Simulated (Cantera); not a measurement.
An adiabatic, constant-pressure homogeneous reactor starts with CH₄ : C₂H₆ : O₂ : N₂ : CO₂ = 1 : 0.072 : 1.5 : 5.65 : 0.39 (molar parts), equivalence ratio 1.5, at 1200 K and 2550 Torr.

Model: GRI-Mech 3.0 (53 species, 325 reactions), integrated in Cantera.

Task: Predict: time of steepest temperature rise; temperature at 1.00 s; equilibrium temperature; x(O₂) at 1.00 s; x(H₂) at 1.00 s; x(CH₂O) at 1.00 s; x(H₂O₂) at 1.00 s.

Result: 
```
Property                                                              Result
---------------------------------  -----------------------------------------
time of steepest temperature rise                                    4.01 ms
temperature at 1.00 s                                                 2501 K
equilibrium temperature                                               2501 K
x(O₂) at 1.00 s                    0.000117 (gas-phase equilibrium 0.000117)
x(H₂) at 1.00 s                        0.0538 (gas-phase equilibrium 0.0538)
x(CH₂O) at 1.00 s                    7.77e-9 (gas-phase equilibrium 7.77e-9)
x(H₂O₂) at 1.00 s                    2.52e-8 (gas-phase equilibrium 2.52e-8)
```
